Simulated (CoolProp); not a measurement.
A single-stage vapour-compression cycle with the fluid: evaporating at 299.15 K (dew point), condensing at 325.15 K (bubble point), superheat 8 K, subcooling 2 K, compressor efficiency 0.9, no pressure losses. The same conditions are run with several fluids, on thermodynamics alone (safety and materials aside).

Values from CoolProp's reference Helmholtz-energy equation of state of each fluid (propyne: Polt 1992; n-butane: Bücker 2006; sulfur dioxide: Gao 2016; c-C4F8 (RC318): Platzer 1990; R1234ze(E): Thol 2016; n-perfluorohexane: Gao 2022). The equations of Platzer and Polt are older, rougher fits.

```tsv
fluid	cooling COP	pressure ratio	discharge temperature (K)	refrigerating effect (kJ/kg)	volumetric capacity (kJ/m³)
propyne	…	1.99	342.9	420	…
n-butane	9.37	2.08	330.8	314	1930
sulfur dioxide	…	…	…	327	3550
c-C4F8 (RC318)	…	2.12	325.1	82.8	2310
R1234ze(E)	8.96	2.04	…	140	3630
n-perfluorohexane	8.96	2.76	325.1	73.8	307
```

Task: Some entries are withheld; supply them.

Result: 
- propyne, cooling COP: 9.32
- propyne, volumetric capacity (kJ/m³): 4390
- sulfur dioxide, cooling COP: 9.30
- sulfur dioxide, pressure ratio: 2.19
- sulfur dioxide, discharge temperature (K): 366.3
- c-C4F8 (RC318), cooling COP: 8.76
- R1234ze(E), discharge temperature (K): 332.6

The compression ends wet for: c-C4F8 (RC318); n-perfluorohexane.
